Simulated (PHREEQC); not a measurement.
PHREEQC input (ion-association model, wateq4f.dat):

```
SOLUTION_MASTER_SPECIES
  An  An-  0  An  62.0  # stands for a non-complexing anion
SOLUTION_SPECIES
  An- = An-
    -log_k 0
    -gamma 3.0 0
PHASES
  Fix_H+
    H+ = H+
    -log_k 0
SOLUTION 1
  temp 25
  units mmol/kgw
  pH 7 charge
  Cl 0.006
  Cd 0.003
  Na 5
  An 5
END
SELECTED_OUTPUT 1
  -reset false
  -pH true
  -pe true
  -ionic_strength true
  -water true
  -totals Cd Cl Na
  -molalities Hfo_wOH Hfo_wOH2+ Hfo_wO- Hfo_sOH Hfo_sOH2+ Hfo_sO- Hfo_sOCd+ Hfo_wOCd+
  -saturation_indices Cd(OH)2 CdOHCl Halite
USER_PUNCH 1
  -headings sigma psi
  10 PUNCH EDL("sigma", "Hfo"), EDL("psi", "Hfo")
PRINT
  -reset false
USE solution 1
SURFACE 1
  Hfo_wOH 0.000404494 600 0.18
  Hfo_sOH 1.01124e-05
EQUILIBRIUM_PHASES 1
  Fix_H+ -4 HAn 10
    -force_equality true
  O2(g) -0.68 10
END
# ... the last block is repeated for the other 16 points of pH, with NaOH or the acid as the point needs
```

Selected output (columns that matter, 17 of 17 rows; pH added in front):

```
pH	mu	Cd	Na	m_Hfo_wOH	m_Hfo_wOH2+	m_Hfo_wO-	m_Hfo_sOH	m_Hfo_sOH2+	m_Hfo_sO-	si_Cd(OH)2	si_CdOHCl	si_Halite	sigma	psi
4	0.0052187	2.9998e-06	0.005	0.0001959	0.00020429	4.3037e-06	4.8975e-06	5.1071e-06	1.0759e-07	-11.307	-10.433	-9.1722	0.18314	0.19355
4.5	0.0051165	2.9987e-06	0.005	0.00024317	0.00015243	8.8868e-06	6.0786e-06	3.8104e-06	2.2214e-07	-10.306	-9.932	-9.1716	0.13146	0.17704
5	0.0050703	2.9903e-06	0.005	0.00027528	0.00011399	1.523e-05	6.8755e-06	2.847e-06	3.8039e-07	-9.3071	-9.4325	-9.1713	0.090447	0.15812
5.5	0.0050456	2.9277e-06	0.005	0.0002942	8.7681e-05	2.2614e-05	7.3033e-06	2.1766e-06	5.6137e-07	-8.316	-8.9413	-9.1711	0.059643	0.13699
6	0.0050297	2.5185e-06	0.005	0.0003039	7.0638e-05	2.9951e-05	7.2421e-06	1.6833e-06	7.1376e-07	-7.3812	-8.5065	-9.171	0.037648	0.1138
6.5	0.0050168	1.2447e-06	0.005	0.0003083	5.9674e-05	3.6488e-05	6.3965e-06	1.2381e-06	7.5706e-07	-6.6872	-8.3124	-9.1709	0.022714	0.088922
7	0.005008	2.4815e-07	0.005	0.00030993	5.2934e-05	4.1571e-05	5.6874e-06	9.7138e-07	7.6286e-07	-6.3877	-8.5128	-9.1708	0.012797	0.062559
7.5	0.0050035	2.9852e-08	0.005	0.00031039	4.8918e-05	4.5118e-05	5.5336e-06	8.7211e-07	8.0436e-07	-6.308	-8.933	-9.1708	0.0061095	0.035046
8	0.0050064	3.2192e-09	0.0050058	0.00031044	4.6143e-05	4.7845e-05	5.5147e-06	8.197e-07	8.4994e-07	-6.2772	-9.4023	-9.1703	0.0011299	0.0069724
8.5	0.0050114	3.456e-10	0.0050134	0.00031026	4.3671e-05	5.0496e-05	5.5094e-06	7.7548e-07	8.9667e-07	-6.2527	-9.8778	-9.1697	-0.0035257	-0.021206
9	0.005022	3.8758e-11	0.0050271	0.00030975	4.0801e-05	5.3872e-05	5.5002e-06	7.2449e-07	9.5658e-07	-6.2231	-10.348	-9.1686	-0.0092051	-0.049079
9.5	0.0050499	4.9788e-12	0.0050597	0.00030847	3.6926e-05	5.9032e-05	5.4773e-06	6.5568e-07	1.0482e-06	-6.1798	-10.805	-9.1659	-0.017421	-0.0762
10	0.005131	9.3425e-13	0.0051478	0.00030526	3.1593e-05	6.7571e-05	5.4204e-06	5.6098e-07	1.1998e-06	-6.1121	-11.238	-9.1589	-0.030036	-0.10204
10.5	0.0053764	3.8393e-13	0.0054041	0.00029759	2.4704e-05	8.2127e-05	5.2843e-06	4.3866e-07	1.4583e-06	-6.0052	-11.631	-9.1392	-0.049536	-0.12595
11	0.0061398	3.6339e-13	0.0061846	0.00028005	1.6683e-05	0.00010769	4.9727e-06	2.9623e-07	1.9123e-06	-5.8348	-11.963	-9.0849	-0.080078	-0.14701
11.5	0.0085705	6.2673e-13	0.0086434	0.00024096	8.5886e-06	0.00015487	4.2787e-06	1.525e-07	2.75e-06	-5.5465	-12.181	-8.9512	-0.13034	-0.16339
12	0.016537	2.2095e-12	0.016656	0.00016248	2.5259e-06	0.00023942	2.885e-06	4.4852e-08	4.2513e-06	-5.0152	-12.164	-8.694	-0.21273	-0.17165
```
